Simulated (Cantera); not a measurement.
# Si + CO2 + H2 + H2O (thermal oxidation and active oxidation of silicon)

Input: 1 mol Si, 3.9 mol CO2, a varied amount of H2, 3.7 mol H2O, equilibrated at 35.0 mbar.

Method: chemical equilibrium by Gibbs-energy minimisation in Cantera with the NASA 1993 tables (ideal gas, pure condensed phases). Candidate condensed phases: C, C6H6, C7H8, C8H18, H2O, Si, SiC, SiO2; 123 gas species. The tables hold silica as quartz up to 1696 K and as liquid above; real silica turns to tridymite and cristobalite and melts near 1996 K. Kinetics and transport are ignored.

Stable condensed phases:

```
T in °C \ n(H2) in mol
         7.9  12  18  28  42  65  99 150
   1902    A   A   B   B   B   B   B   B
   1802    A   A   A   A   B   B   B   B
   1702    A   A   A   A   A   A   B   B
   1602    A   A   A   A   A   A   A   A
   1502    A   A   A   A   A   A   A   A
   1402    A   A   A   A   A   A   A   A
   1302    A   A   A   A   A   A   A   A
   1202    A   A   A   A   A   A   A   A
   1102    A   A   A   A   A   A   A   A
   1002    A   A   A   A   A   A   A   A
```

A: SiO2; B: gas only.
